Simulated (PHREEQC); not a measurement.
PHREEQC input (ion-association model, phreeqc.dat):

```
SOLUTION 1
  temp 25
  units mol/kgw
  pH 7 charge
  C(4) 0.016
  Na 0.016
  Cl 0.012
  K 0.012
END
```

Output (species under 1e-08 mol/kgw left out):

```
Initial solution 1.

-----------------------------Solution composition------------------------------

	Elements           Molality       Moles

	C(4)              1.600e-02   1.600e-02
	Cl                1.200e-02   1.200e-02
	K                 1.200e-02   1.200e-02
	Na                1.600e-02   1.600e-02

----------------------------Description of solution----------------------------

                                       pH  =   8.173      Charge balance
                                       pe  =   4.000
    Specific Conductance (µS/cm,  25°C)  = 2957
                        Density (g/cm³)  =   0.99858
                               Volume (L)  =   1.00367
                        Activity of water  =   0.999
                 Ionic strength (mol/kgw)  =   2.804e-02
                       Mass of water (kg)  =   1.000e+00
                 Total alkalinity (eq/kg)  =   1.600e-02
                       Total CO2 (mol/kg)  =   1.600e-02
                       Temperature (°C)  =  25.00
                  Electrical balance (eq)  =   1.900e-15
 Percent error, 100*(Cat-|An|)/(Cat+|An|)  =   0.00
                               Iterations  =   7
                                  Total H  = 1.110280e+02
                                  Total O  = 5.555402e+01

----------------------------Distribution of species----------------------------

                                               Log       Log       Log    mole V
   Species          Molality    Activity  Molality  Activity     Gamma  cm³/mol

   OH-             1.776e-06   1.506e-06    -5.751    -5.822    -0.072     -3.95
   H2O             5.551e+01   9.991e-01     1.744    -0.000     0.000     18.07
C(4)          1.600e-02
   HCO3-           1.550e-02   1.332e-02    -1.810    -1.875    -0.066     24.87
   CO2             2.000e-04   2.013e-04    -3.699    -3.696     0.003     34.43
   CO3-2           1.706e-04   9.304e-05    -3.768    -4.031    -0.263     -4.75
   NaHCO3          1.011e-04   1.018e-04    -3.995    -3.992     0.003      1.80
   NaCO3-          2.759e-05   2.354e-05    -4.559    -4.628    -0.069     -0.77
Cl            1.200e-02
   Cl-             1.200e-02   1.020e-02    -1.921    -1.992    -0.071     18.20
K             1.200e-02
   K+              1.200e-02   1.019e-02    -1.921    -1.992    -0.071      9.12
Na            1.600e-02
   Na+             1.587e-02   1.359e-02    -1.799    -1.867    -0.067     -1.29
   NaHCO3          1.011e-04   1.018e-04    -3.995    -3.992     0.003      1.80
   NaCO3-          2.759e-05   2.354e-05    -4.559    -4.628    -0.069     -0.77

------------------------------Saturation indices-------------------------------

  Phase               SI** log IAP   log K(298 K,   1 atm)

  CO2(g)           -2.23     -3.70   -1.47  CO2
  H2(g)           -24.39    -27.50   -3.10  H2
  H2O(g)           -1.50     -0.00    1.50  H2O
  Halite           -5.43     -3.86    1.57  NaCl
  O2(g)           -34.50    -37.39   -2.89  O2
  Sylvite          -4.88     -3.98    0.90  KCl

**For a gas, SI = log10(fugacity). Fugacity = pressure * phi / 1 atm.
  For ideal gases, phi = 1.
```

Precipitation was switched off in this run. Rows of some solids may be left out of the saturation table. The pe isn't typed and stays at its default of 4, so the indices of metals, sulfur and redox gases mean little.
